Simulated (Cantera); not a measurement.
# Reactions in the system B-H-O

Cantera with NASA thermochemical tables; ideal gases at 1 bar, condensed phases pure. Values are per mole of reaction as written; species without (g) are pure solids or liquids, kept so even where they would boil at 1 bar.

2 B + 2 B2O3(g) + 3 H2O2(g) → 6 HBO2(g)

| T (K) | ΔH° (kJ) | ΔS° (J/K) | ΔG° (kJ) | log10 K | condensed phases |
|---|---|---|---|---|---|
| 300 | -1283.0 | 155.4 | -1329.6 | 231.51 | B(s) |
| 850 | -1301.7 | 120.0 | -1403.7 | 86.26 | B(s) |
| 1050 | -1307.8 | 113.6 | -1427.1 | 70.99 | B(s) |
| 1250 | -1313.6 | 108.5 | -1449.3 | 60.56 | B(s) |
| 1450 | -1319.2 | 104.4 | -1470.6 | 52.97 | B(s) |
| 1650 | -1324.8 | 100.8 | -1491.1 | 47.20 | B(s) |
| 1850 | -1330.3 | 97.6 | -1510.9 | 42.66 | B(s) |
| 2050 | -1336.0 | 94.7 | -1530.1 | 38.99 | B(s) |
| 2250 | -1341.8 | 92.0 | -1548.8 | 35.96 | B(s) |
| 2450 | -1448.4 | 46.6 | -1562.7 | 33.32 | B(l) |
| 2650 | -1454.8 | 44.1 | -1571.7 | 30.98 | B(l) |
